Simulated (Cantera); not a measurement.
Charge: 1 mol Fe, 11 mol NH3, 3.2 mol CO, equilibrated at 0.133 bar.

Method: chemical equilibrium by Gibbs-energy minimisation in Cantera with the NASA 1993 tables (ideal gas, pure condensed phases). Candidate condensed phases: C, C6H6, C7H8, C8H18, Fe, Fe(CO)5, FeO, Fe(OH)2, Fe(OH)3, Fe2O3, Fe3O4, H2O; 140 gas species. Equilibrium is a limit: real reactors are often held back by kinetics, nucleation or transport. All values below are at 852 °C.

Base state: H2 0.653, N2 0.219, CO 0.126, CH4 0.00116, H2O 0.000995, CO2 0.000175 (mole fractions); condensed: Fe(α).

Question: What changes in the equilibrium state with this change: Fe replaced by Si?

Answer: 
```json
[
 {"species": "H2", "before": "0.653", "after": "0.709"},
 {"species": "N2", "before": "0.219", "after": "0.238"},
 {"species": "CO", "before": "0.126", "after": "0.0515"},
 {"species": "CO2", "before": "0.000175", "after": "2.07e-5"},
 {"species": "H2O", "before": "0.000995", "after": "0.000313"},
 {"species": "CH4", "before": "0.00116", "after": "0.00193"},
 {"species": "HCN", "before": "8.22e-6", "after": "1.26e-5"},
 {"species": "NH3", "before": "9.13e-6", "after": "1.08e-5"},
 {"species": "Fe(α), mol", "before": "1.00", "after": "0"},
 {"species": "C(graphite), mol", "before": "0", "after": "1.96"},
 {"species": "SiO2(β-quartz), mol", "before": "0", "after": "1.00"}
]
```
Further candidate phases: Si, SiC, SiO2, Si2N2O, Si3N4.

Question: What changes in the equilibrium state with this change: 0.41 mol H2O added?

Answer: 
```
species       before    after
----------  --------  -------
H2             0.653    0.646
N2             0.219    0.215
CO             0.126    0.123
H2O         0.000995   0.0137
CH4          0.00116  7.95e-5
CO2         0.000175  0.00237
Fe(α), mol      1.00     1.00
```
